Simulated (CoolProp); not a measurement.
A single-stage vapour-compression cycle with the fluid: evaporating at 207.15 K (dew point), condensing at 265.15 K (bubble point), superheat 2 K, subcooling 2 K, compressor efficiency 0.6, no pressure losses. The same conditions are run with several fluids, on thermodynamics alone (safety and materials aside).

Model: reference Helmholtz-energy equation of state of each fluid (CHF3 (R23): Penoncello 2003; carbonyl sulfide: Lemmon 2006; propane: Lemmon 2009; fluoroethane (R161): Wu 2012; R143a: Lemmon and Jacobsen 2000; nitrous oxide: Lemmon 2006), in CoolProp.

**Question.** Rank CHF3 (R23), carbonyl sulfide, propane, fluoroethane (R161), R143a, nitrous oxide by cooling COP, highest first.

**Answer.** propane (1.73), fluoroethane (R161) (1.72), carbonyl sulfide (1.70), R143a (1.67), nitrous oxide (1.53), CHF3 (R23) (1.51)

| fluid | pressure ratio | discharge temperature (K) | refrigerating effect (kJ/kg) | volumetric capacity (kJ/m³) |
|---|---|---|---|---|
| CHF3 (R23) | 8.47 | 356.7 | 149 | 1520 |
| carbonyl sulfide | 11.1 | 424.9 | 253 | 405 |
| propane | 12.0 | 334.3 | 324 | 257 |
| fluoroethane (R161) | 14.9 | 375.6 | 345 | 214 |
| R143a | 12.6 | 328.0 | 165 | 309 |
| nitrous oxide | 7.68 | 398.4 | 244 | 2160 |
